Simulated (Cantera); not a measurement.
An adiabatic, constant-volume homogeneous reactor starts with C2H4 : O2 : N2 = 1 : 5.66 : 43.6 (molar parts), at 1650 K and 5930 Torr. Integrator tolerance rtol = 1e-08.

Model: GRI-Mech 3.0 (53 species, 325 reactions), integrated in Cantera. GRI-Mech 3.0 was tuned for natural gas; its chemistry of ethylene as a main component is partial and can be far from experiment.

Problem. What does this change do: initial temperature 1650 to 1375 K?

Solution. 
| quantity | before | after |
|---|---|---|
| time of steepest temperature rise | 5.51 µs | 32.3 µs |
| temperature at 1.00 s | 2473 K | 2252 K |
| equilibrium temperature | 2473 K | 2252 K |
| x(C2H4) at 1.00 s | <1e-12 (gas-phase equilibrium <1e-12) | <1e-12 (gas-phase equilibrium <1e-12) |
| x(O2) at 1.00 s | 0.0472 (gas-phase equilibrium 0.0472) | 0.0491 (gas-phase equilibrium 0.0491) |
| x(H2O) at 1.00 s | 0.0379 (gas-phase equilibrium 0.0379) | 0.0390 (gas-phase equilibrium 0.0390) |
| x(CH2) at 1.00 s | <1e-12 (gas-phase equilibrium <1e-12) | <1e-12 (gas-phase equilibrium <1e-12) |
| x(HCO) at 1.00 s | 3.04e-10 (gas-phase equilibrium 3.04e-10) | 2.16e-11 (gas-phase equilibrium 2.16e-11) |
| x(NO) at 1.00 s | 0.0109 (gas-phase equilibrium 0.0109) | 0.00720 (gas-phase equilibrium 0.00720) |
| x(C2H) at 1.00 s | <1e-12 (gas-phase equilibrium <1e-12) | <1e-12 (gas-phase equilibrium <1e-12) |

Problem. What does this change do: pressure from 5930 Torr to 7500 Torr?

Solution. 
```tsv
quantity	before	after
time of steepest temperature rise	5.51 µs	4.57 µs
temperature at 1.00 s	2473 K	2476 K
equilibrium temperature	2473 K	2476 K
x(C2H4) at 1.00 s	<1e-12 (gas-phase equilibrium <1e-12)	<1e-12 (gas-phase equilibrium <1e-12)
x(O2) at 1.00 s	0.0472 (gas-phase equilibrium 0.0472)	0.0471 (gas-phase equilibrium 0.0471)
x(H2O) at 1.00 s	0.0379 (gas-phase equilibrium 0.0379)	0.0380 (gas-phase equilibrium 0.0380)
x(CH2) at 1.00 s	<1e-12 (gas-phase equilibrium <1e-12)	<1e-12 (gas-phase equilibrium <1e-12)
x(HCO) at 1.00 s	3.04e-10 (gas-phase equilibrium 3.04e-10)	2.98e-10 (gas-phase equilibrium 2.98e-10)
x(NO) at 1.00 s	0.0109 (gas-phase equilibrium 0.0109)	0.0109 (gas-phase equilibrium 0.0109)
x(C2H) at 1.00 s	<1e-12 (gas-phase equilibrium <1e-12)	<1e-12 (gas-phase equilibrium <1e-12)
```
